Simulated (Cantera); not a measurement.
# Equilibrium for carbothermic reduction: Cu₂O + CH₄ + N₂ + CO

Feed: 1 mol Cu₂O, 3.5 mol CH₄, 1.2 mol N₂, 0.73 mol CO, held at 877 °C and 0.00840 bar.

Equilibrium computed with Cantera from the NASA thermochemical tables; the gas is ideal and each condensed phase is pure. Candidate condensed phases: C, C₆H₆, C₇H₈, C₈H₁₈, Cu, CuO, Cu(OH)₂, Cu₂O, H₂O; 139 gas species. Kinetics and transport are ignored.

* **x(H₂)**: 0.705
* **x(CO)**: 0.174
* **x(N₂)**: 0.121
* **x(CH₄)**: 9.77e-5
* **x(H₂O)**: 4.84e-5
* **x(HCN)**: 1.22e-5
* **x(CO₂)**: 1.01e-5
* **n(C(graphite))**: 2.50 mol
* **n(Cu(s))**: 2.00 mol
* **gas amount**: 9.928 mol
* **log10 activity of Cu(OH)₂(s) (absent)**: -19.88
